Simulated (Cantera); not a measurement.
Reactions in the system Cl-H-N

Cantera with NASA thermochemical tables; ideal gases at 1 bar, condensed phases pure. Values are per mole of reaction as written; species without (g) are pure solids or liquids, kept so even where they would boil at 1 bar.

2 NH4Cl → 8 H(g) + N2(g) + 2 Cl(g)

```json
[
 {"T (K)": "500", "ΔH° (kJ)": "2617.1", "ΔS° (J/K)": "1256.7", "ΔG° (kJ)": "1988.8", "log10 K": "-207.76"},
 {"T (K)": "525", "ΔH° (kJ)": "2618.5", "ΔS° (J/K)": "1259.5", "ΔG° (kJ)": "1957.3", "log10 K": "-194.74"},
 {"T (K)": "550", "ΔH° (kJ)": "2619.8", "ΔS° (J/K)": "1261.9", "ΔG° (kJ)": "1925.8", "log10 K": "-182.89"},
 {"T (K)": "575", "ΔH° (kJ)": "2621.0", "ΔS° (J/K)": "1264.0", "ΔG° (kJ)": "1894.2", "log10 K": "-172.07"},
 {"T (K)": "600", "ΔH° (kJ)": "2622.1", "ΔS° (J/K)": "1265.8", "ΔG° (kJ)": "1862.6", "log10 K": "-162.15"},
 {"T (K)": "625", "ΔH° (kJ)": "2622.9", "ΔS° (J/K)": "1267.2", "ΔG° (kJ)": "1830.9", "log10 K": "-153.02"},
 {"T (K)": "650", "ΔH° (kJ)": "2623.7", "ΔS° (J/K)": "1268.4", "ΔG° (kJ)": "1799.2", "log10 K": "-144.59"}
]
```

N2(g) + 8 HCl(g) → 2 NH4Cl + 3 Cl2(g)

| T (K) | ΔH° (kJ) | ΔS° (J/K) | ΔG° (kJ) | log10 K |
|---|---|---|---|---|
| 500 | 124.7 | -791.7 | 520.6 | -54.38 |
| 525 | 125.4 | -790.3 | 540.3 | -53.76 |
| 550 | 126.3 | -788.8 | 560.1 | -53.19 |
| 575 | 127.2 | -787.0 | 579.8 | -52.67 |
| 600 | 128.3 | -785.2 | 599.4 | -52.18 |
| 625 | 129.5 | -783.2 | 619.0 | -51.74 |
| 650 | 130.9 | -781.1 | 638.6 | -51.32 |
